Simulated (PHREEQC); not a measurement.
0.018 mol of Pyrite (FeS2) reacts with 1 kg of water holding 0.07 mol CaCl2 and 0.02 mol KCl at 25 °C by the database's rate law, with log area -0.3 (m² per mol), exponents 0.67, 0.5 (O2) and -0.11 (H+). O2 is buffered at 0.21 atm. CO2 from the air is kept out. Solids allowed: Gypsum, Fe(OH)3(a), Sylvite, Jarosite-K. Others were left out.

Computed with PHREEQC (ion-association model, phreeqc.dat).

```
time (s)    pH  dissolved Fe (mol/kgw)  dissolved S (mol/kgw)
--------  ----  ----------------------  ---------------------
3120000   4.60                 6.89e-6                1.99e-5
9380000   4.21                 2.16e-5                5.41e-5
1.25e7    4.11                 2.94e-5                7.03e-5
1.56e7    4.05                 3.64e-5                8.30e-5
2.19e7    3.91                 3.70e-5               0.000103
2.81e7    3.81                 3.80e-5               0.000123
3.12e7    3.77                 3.86e-5               0.000134
3.44e7    3.73                 3.92e-5               0.000144
4.06e7    3.66                 4.05e-5               0.000164
4.69e7    3.61                 4.19e-5               0.000183
5.00e7    3.58                 4.27e-5               0.000193
```

Fe(OH)3(a) from the start (pH 4.60), last present at time = 1.56e7 s; Jarosite-K from time = 1.56e7 s (pH 4.05).
